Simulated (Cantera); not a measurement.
Gas-phase reforming

An isothermal, constant-pressure homogeneous reactor starts with CH4 : H2O : H2 = 1 : 13 : 0.08 (molar parts), at 1425 K and 1.40 bar.

Computed with Cantera and GRI-Mech 3.0 (53 species, 325 reactions).

```csv
t (s),x CH4,x H2O,x H2,x CH2O,x H2O2
3.00e-5,0.0710,0.923,0.00568,4.91e-12,<1e-12
0.000120,0.0710,0.923,0.00568,2.78e-10,<1e-12
0.000482,0.0710,0.923,0.00569,1.27e-8,<1e-12
0.00193,0.0709,0.923,0.00572,1.87e-7,<1e-12
0.00775,0.0707,0.923,0.00588,1.64e-6,<1e-12
0.0311,0.0698,0.923,0.00692,5.81e-6,1.14e-12
0.124,0.0661,0.919,0.0121,5.57e-6,1.08e-12
0.499,0.0550,0.907,0.0296,4.14e-6,<1e-12
2.00,0.0356,0.874,0.0701,2.08e-6,<1e-12
```
x: mole fraction; the columns are a selection and need not sum to one.

Equilibrium at this temperature and pressure: CH4 9.52e-9, H2O 0.710, H2 0.228, CH2O 3.75e-9, H2O2 <1e-12 (gas phase only).
